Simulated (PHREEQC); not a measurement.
PHREEQC input (ion-association model, phreeqc.dat):

```
SOLUTION 1
  temp 25
  units mg/L
  pH 2.4
  pe 9.5
  Na 16.4
  K 127
  Ca 63.4
  Mg 116
  Cl 101
  S(6) 953 as SO4
  F 2.55
END
```

Output (species under 1e-12 mol/kgw left out):

```
Initial solution 1.

-----------------------------Solution composition------------------------------

	Elements           Molality       Moles

	Ca                1.584e-03   1.584e-03
	Cl                2.853e-03   2.853e-03
	F                 1.344e-04   1.344e-04
	K                 3.252e-03   3.252e-03
	Mg                4.778e-03   4.778e-03
	Na                7.143e-04   7.143e-04
	S(6)              9.934e-03   9.934e-03

----------------------------Description of solution----------------------------

                                       pH  =   2.400
                                       pe  =   9.500
    Specific Conductance (µS/cm,  25°C)  = 3152
                        Density (g/cm³)  =   0.99826
                               Volume (L)  =   1.00313
                        Activity of water  =   1.000
                 Ionic strength (mol/kgw)  =   2.829e-02
                       Mass of water (kg)  =   1.000e+00
                 Total alkalinity (eq/kg)  =  -6.227e-03
                       Temperature (°C)  =  25.00
                  Electrical balance (eq)  =   6.251e-05
 Percent error, 100*(Cat-|An|)/(Cat+|An|)  =   0.18
                               Iterations  =   4
                                  Total H  = 1.110187e+02
                                  Total O  = 5.554595e+01

----------------------------Distribution of species----------------------------

                                               Log       Log       Log    mole V
   Species          Molality    Activity  Molality  Activity     Gamma  cm³/mol

   H+              4.542e-03   3.981e-03    -2.343    -2.400    -0.057      0.00
   OH-             2.999e-12   2.541e-12   -11.523   -11.595    -0.072     -3.95
   H2O             5.551e+01   9.996e-01     1.744    -0.000     0.000     18.07
Ca            1.584e-03
   Ca+2            1.181e-03   6.427e-04    -2.928    -3.192    -0.264    -17.75
   CaSO4           3.911e-04   3.936e-04    -3.408    -3.405     0.003      7.50
   CaHSO4+         1.208e-05   1.030e-05    -4.918    -4.987    -0.069     (0)
Cl            2.853e-03
   Cl-             2.853e-03   2.423e-03    -2.545    -2.616    -0.071     18.20
F             1.344e-04
   HF              1.099e-04   1.106e-04    -3.959    -3.956     0.003     12.50
   F-              2.186e-05   1.853e-05    -4.660    -4.732    -0.072     -1.19
   MgF+            2.622e-06   2.238e-06    -5.581    -5.650    -0.069    -10.47
   HF2-            9.220e-09   7.864e-09    -8.035    -8.104    -0.069     22.19
   NaF             6.365e-09   6.407e-09    -8.196    -8.193     0.003      7.26
K             3.252e-03
   K+              3.176e-03   2.695e-03    -2.498    -2.570    -0.071      9.12
   KSO4-           7.593e-05   6.521e-05    -4.120    -4.186    -0.066     34.23
Mg            4.778e-03
   Mg+2            3.308e-03   1.829e-03    -2.480    -2.738    -0.257    -21.44
   MgSO4           1.467e-03   1.476e-03    -2.834    -2.831     0.003      5.84
   MgF+            2.622e-06   2.238e-06    -5.581    -5.650    -0.069    -10.47
   MgOH+           1.928e-12   1.667e-12   -11.715   -11.778    -0.063     (0)
Na            7.143e-04
   Na+             7.023e-04   6.009e-04    -3.153    -3.221    -0.068     -1.28
   NaSO4-          1.208e-05   1.037e-05    -4.918    -4.984    -0.066     14.94
   NaF             6.365e-09   6.407e-09    -8.196    -8.193     0.003      7.26
S(6)          9.934e-03
   SO4-2           6.413e-03   3.444e-03    -2.193    -2.463    -0.270     15.03
   HSO4-           1.563e-03   1.333e-03    -2.806    -2.875    -0.069     40.40
   MgSO4           1.467e-03   1.476e-03    -2.834    -2.831     0.003      5.84
   CaSO4           3.911e-04   3.936e-04    -3.408    -3.405     0.003      7.50
   KSO4-           7.593e-05   6.521e-05    -4.120    -4.186    -0.066     34.23
   CaHSO4+         1.208e-05   1.030e-05    -4.918    -4.987    -0.069     (0)
   NaSO4-          1.208e-05   1.037e-05    -4.918    -4.984    -0.066     14.94

------------------------------Saturation indices-------------------------------

  Phase               SI** log IAP   log K(298 K,   1 atm)

  Fluorite         -2.06    -12.66  -10.60  CaF2
  Gypsum           -1.07     -5.66   -4.58  CaSO4:2H2O
  H2(g)           -23.85    -26.95   -3.10  H2
  H2O(g)           -1.50     -0.00    1.50  H2O
  Halite           -7.41     -5.84    1.57  NaCl
  O2(g)           -35.59    -38.48   -2.89  O2
  Sylvite          -6.09     -5.19    0.90  KCl

**For a gas, SI = log10(fugacity). Fugacity = pressure * phi / 1 atm.
  For ideal gases, phi = 1.
```

This is a speciation only: nothing precipitates in the calculation. Species that the database lacks are ignored. Rows of some solids may be left out of the saturation table.
